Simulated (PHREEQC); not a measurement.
# Reverse-osmosis reject (model solution)

A made-up water analysis in mg/kgw, 5 °C, pH 6.37, pe 11.3:

```
constituent         mg/kgw
------------------  ------
Na                     297
K                     11.3
Ca                     268
Mg                    62.9
Cl                     634
S(6) as SO4            313
Alkalinity as HCO3     406
Br                   0.608
N(5) as NO3           34.1
Cu(2)                 35.8
Ba                     1.6
```

Valence states are taken as typed.

The numbers come from PHREEQC with the ion-association model, wateq4f.dat.

Precipitation was switched off in this run.

Predict the ionic strength, charge-balance error.

ionic strength 0.0406 mol/kgw; charge-balance error 2.2 %.

In which forms is S present?

SO4-2 73 %, CaSO4 18 %, MgSO4 5.9 %, NaSO4- 2.0 %, CuSO4 0.5 % of the S.

The solution is supersaturated, for example in Barite, Malachite, so a real one may precipitate; this is no full list. Complexes and solids missing from the database can't appear. Constants without temperature data keep their 25 °C values here.
